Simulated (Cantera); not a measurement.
A closed system holds: 1 mol SiC, 0.023 mol CO2, 60 mol N2, equilibrated at 13.3 mbar.

Method: chemical equilibrium by Gibbs-energy minimisation in Cantera with the NASA 1993 tables (ideal gas, pure condensed phases). Candidate condensed phases: C, Si, SiC, SiO2, Si2N2O, Si3N4; 34 gas species. N2 is the only nitrogen source here; it is nearly inert below about 1500 K, so the nitride shown seldom forms there in practice. Mutual solubility and eutectic melting of coexisting phases are not modelled. The numbers say what is thermodynamically allowed, not how fast it happens.

Q: Which condensed phases are stable at each of these points (T (K)): 900, 1000, 1100, 1200, 1300, 1400, 1500, 1600, 1700, 1800, 1900, 2000, 2100, 2200?

A: 
```
T (K)                    condensed phases  Si condensed (%)
-----  ----------------------------------  ----------------
900    C(graphite) + Si2N2O(s) + Si3N4(s)             100.0
1000   C(graphite) + Si2N2O(s) + Si3N4(s)             100.0
1100   C(graphite) + Si2N2O(s) + Si3N4(s)             100.0
1200   C(graphite) + Si2N2O(s) + Si3N4(s)             100.0
1300   C(graphite) + Si2N2O(s) + Si3N4(s)             100.0
1400     C(graphite) + SiC(s) + Si2N2O(s)             100.0
1500                   SiC(s) + Si2N2O(s)              99.9
1600                    SiC(s) + Si3N4(s)              99.3
1700                               SiC(s)              98.8
1800                               SiC(s)              98.7
1900                               SiC(s)              98.3
2000                               SiC(s)              97.7
2100                 C(graphite) + SiC(s)              94.4
2200                 C(graphite) + SiC(s)              77.7
```

From 900 K to 1300 K the condensed part is C(graphite) + Si2N2O(s) + Si3N4(s). At 1400 K the condensed part is C(graphite) + SiC(s) + Si2N2O(s). At 1500 K the condensed part is SiC(s) + Si2N2O(s). At 1600 K the condensed part is SiC(s) + Si3N4(s). From 1700 K to 2000 K the condensed part is SiC(s). From 2100 K to 2200 K the condensed part is C(graphite) + SiC(s).
